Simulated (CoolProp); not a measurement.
The fluid at 298.15 K and 0.706 MPa is throttled through a valve to 0.0262 MPa with no heat exchange. The same conditions are run with several fluids, on thermodynamics alone (safety and materials aside).

Values from CoolProp's reference Helmholtz-energy equation of state of each fluid (sulfur hexafluoride: Guder 2009; hydrogen sulfide: Lemmon 2006; R410A: Lemmon 2003; CHF3 (R23): Penoncello 2003; R143a: Lemmon and Jacobsen 2000). Blends and air are pseudo-pure fits.

| fluid | temperature change (K) | final density (kg/m³) |
|---|---|---|
| sulfur hexafluoride | (withheld) | (withheld) |
| hydrogen sulfide | (withheld) | 0.377 |
| R410A | -15.1 | 0.811 |
| CHF3 (R23) | -9.1 | (withheld) |
| R143a | (withheld) | (withheld) |

Q: Some entries are withheld; supply them.

A: 
- sulfur hexafluoride, temperature change (K): -6.9
- sulfur hexafluoride, final density (kg/m³): 1.58
- hydrogen sulfide, temperature change (K): -12.4
- CHF3 (R23), final density (kg/m³): 0.765
- R143a, temperature change (K): -14.3
- R143a, final density (kg/m³): 0.938
